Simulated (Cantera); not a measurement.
A perfectly stirred reactor is fed with C2H6 : O2 : N2 : H2 = 0.016 : 0.0046 : 1 : 0.077 (molar parts), equivalence ratio 21, at 500000 Pa; it is held at 1450 K, and followed from long to short residence time.

Computed with Cantera and GRI-Mech 3.0 (53 species, 325 reactions). GRI-Mech 3.0 stops at C3 and has no aromatics, soot or wall deposition, so with more carbon than oxygen in the feed, carbon stays in small species such as C2H2 where larger ones or solid carbon would form.

Question: Predict: x(C2H6) at τ = 27.0 s; x(O2) at τ = 27.0 s; x(C2H6) at τ = 0.100 s; x(O2) at τ = 0.100 s; x(O) at τ = 0.100 s.

Answer: 
```json
{
 "x(C2H6) at τ = 27.0 s": "5.79e-6",
 "x(O2) at τ = 27.0 s": "3.30e-6",
 "x(C2H6) at τ = 0.100 s": "8.01e-5",
 "x(O2) at τ = 0.100 s": "0.000182",
 "x(O) at τ = 0.100 s": "2.22e-9"
}
```
